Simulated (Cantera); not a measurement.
## Premixed flame

A freely propagating, adiabatic, planar premixed flame of C2H6 : O2 : N2 = 1 : 3.8 : 14.3 (molar parts), unburnt at 600 K and 0.170 bar; mixture-averaged transport, grid criteria slope 0.08 and curve 0.16, no radiation.

Cantera simulation using GRI-Mech 3.0 (53 species, 325 reactions); the numbers are that mechanism's predictions, not measurements. Burning velocities carry a grid error of a few per cent, more on coarse grids.

```
z (mm)  T (K)  u (m/s)   x C2H6    x O2      x CO     x NO      x O   x H2O2
------  -----  -------  -------  ------  --------  -------  -------  -------
-4.40     600     1.67   0.0523   0.199   2.47e-6    <1e-8    <1e-8  1.35e-8
-2.93     601     1.68   0.0522   0.198   3.14e-5    <1e-8    <1e-8  1.70e-7
-2.20     605     1.70   0.0520   0.198  0.000162    <1e-8    <1e-8  8.39e-7
-1.47     643     1.81   0.0510   0.194   0.00143  6.52e-8  5.37e-8  5.46e-6
-0.733    952     2.74   0.0392   0.166    0.0144  8.27e-7  4.02e-6  1.72e-5
-0.367   1336     3.94   0.0182   0.128    0.0353  2.24e-6  7.86e-5  1.39e-5
0        1708     5.13  0.00160  0.0829    0.0591  5.01e-6  0.00115  1.65e-6
0.367    1853     5.59  1.27e-5  0.0556    0.0624  8.72e-6  0.00484  1.72e-7
0.733    1882     5.67  2.34e-8  0.0443    0.0544  1.13e-5  0.00747  8.13e-8
1.47     1905     5.71    <1e-8  0.0375    0.0425  1.36e-5  0.00876  7.68e-8
2.93     1932     5.77    <1e-8  0.0345    0.0346  1.63e-5  0.00881  7.00e-8
5.87     1967     5.86    <1e-8  0.0331    0.0321  2.14e-5  0.00821  6.11e-8
11.7     2019     5.99    <1e-8  0.0317    0.0305  3.21e-5  0.00710  5.00e-8
```
x: mole fraction of selected species; z is measured from the peak of heat release.

```json
{
 "laminar_burning_velocity": "167 cm/s",
 "thermal_thickness": "1.47 mm",
 "peak x(CO)": "0.0637",
 "peak x(O)": "0.00889",
 "peak x(H2O2)": "1.79e-5",
 "grid_points": "167"
}
```
